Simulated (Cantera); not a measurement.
## Reactions in the system H-Nb-O

Cantera with NASA thermochemical tables; ideal gases at 1 bar, condensed phases pure. Values are per mole of reaction as written; species without (g) are pure solids or liquids, kept so even where they would boil at 1 bar. NbO: taken at fixed stoichiometry.

H2(g) + 2 NbO2 → 2 OH(g) + 2 NbO

| T (K) | ΔH° (kJ) | ΔS° (J/K) | ΔG° (kJ) | log10 K |
|---|---|---|---|---|
| 300 | 829.3 | 219.9 | 763.3 | -132.90 |
| 748 | 822.5 | 207.4 | 667.3 | -46.60 |
| 773 | 821.8 | 206.5 | 662.2 | -44.74 |
| 798 | 821.1 | 205.6 | 657.0 | -43.01 |
| 823 | 820.3 | 204.6 | 651.9 | -41.37 |
| 848 | 819.5 | 203.7 | 646.8 | -39.84 |
